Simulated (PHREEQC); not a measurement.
# Metal-bearing waste water (model solution)

Consider water at 25 °C with 0.081 mol FeCl3, 1.6e-05 mol CaCl2, 0.22 mol HCl and 0.00037 mol Na2SO4 per kg of water. Closed to the air; pH follows from the charge balance.

Model: ion-association model, wateq4f.dat, run in PHREEQC.

Q: Give the saturation index SI = log(IAP/K) of Fe(OH)3(a) (Fe(OH)3), Goethite (FeOOH), Hematite (Fe2O3), Halite (NaCl), before anything precipitates. Which could form?

A: Fe(OH)3(a) -5.43; Goethite +0.46; Hematite +2.94; Halite -5.47. Supersaturated: Goethite, Hematite. (pH 0.77.)

A positive SI says that a solid can form, not how fast.
